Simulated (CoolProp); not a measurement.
A single-stage vapour-compression cycle with the fluid: evaporating at 257.15 K (dew point), condensing at 326.15 K (bubble point), superheat 2 K, subcooling 8 K, compressor efficiency 0.6, no pressure losses. The same conditions are run with several fluids, on thermodynamics alone (safety and materials aside).

The numbers come from the reference Helmholtz-energy equation of state of each fluid (isopentane: Lemmon 2006; R410A: Lemmon 2003; trans-2-butene: Lemmon 2005; vinyl chloride: Thol 2022; n-butane: Bücker 2006; R1234yf: Lemmon 2022) in CoolProp. Blends and air are pseudo-pure fits.

```csv
fluid,cooling COP,pressure ratio,discharge temperature (K),refrigerating effect (kJ/kg),volumetric capacity (kJ/m³)
isopentane,1.75,13.6,346.3,242,135
R410A,1.51,7.10,389.5,143,2510
trans-2-butene,1.79,10.3,364.7,284,384
vinyl chloride,1.83,9.08,421.2,266,735
n-butane,1.73,9.93,352.3,256,383
R1234yf,1.50,7.91,344.5,92.2,923
```
